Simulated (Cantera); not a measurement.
# Stirred combustor or abatement burner

A perfectly stirred reactor is fed with 6.38 % C2H6, 22.8 % O2, 70.8 % N2, equivalence ratio 0.98, at 101000 Pa; it is adiabatic with a 598 K inlet, and is followed from long to short residence time, starting on the burning branch (τ in s: 0.16, 0.073, 0.033, 0.015, 0.0069, 0.0031, 0.0014, 0.00064, 0.00029, 0.00013, 6.1e-05, 2.8e-05, 1.3e-05).

Computed with Cantera and GRI-Mech 3.0 (53 species, 325 reactions).

```csv
τ (s),T (K),x C2H6,x O2,x C2H4,x NO2,x CH3,x OH,x N2O
0.16,2494,4.43e-8,0.0162,7.33e-8,1.33e-6,3.19e-7,0.00982,3.00e-7
0.073,2492,9.69e-8,0.0165,1.59e-7,1.22e-6,6.81e-7,0.00994,3.00e-7
0.033,2486,2.14e-7,0.0172,3.44e-7,1.04e-6,1.43e-6,0.0102,2.95e-7
0.015,2473,4.69e-7,0.0182,7.29e-7,7.78e-7,2.86e-6,0.0106,2.81e-7
0.0069,2448,1.02e-6,0.0198,1.47e-6,4.98e-7,5.36e-6,0.0113,2.51e-7
0.0031,2405,2.27e-6,0.0220,2.87e-6,2.62e-7,9.67e-6,0.0122,2.10e-7
0.0014,2347,4.96e-6,0.0247,5.15e-6,1.21e-7,1.71e-5,0.0131,1.74e-7
0.00064,2281,1.06e-5,0.0274,8.79e-6,5.60e-8,3.11e-5,0.0138,1.48e-7
0.00029,2213,2.32e-5,0.0303,1.53e-5,2.80e-8,5.99e-5,0.0141,1.32e-7
0.00013,2148,5.30e-5,0.0339,2.91e-5,1.58e-8,0.000125,0.0137,1.19e-7
6.1e-5,2084,0.000127,0.0394,6.42e-5,1.02e-8,0.000279,0.0125,1.08e-7
2.8e-5,1960,0.000515,0.0560,0.000308,6.82e-9,0.00101,0.00771,7.71e-8
1.3e-5,598,0.0638,0.228,<1e-12,<1e-12,<1e-12,<1e-12,<1e-12
```
x: mole fraction; the columns are a selection and need not sum to one.
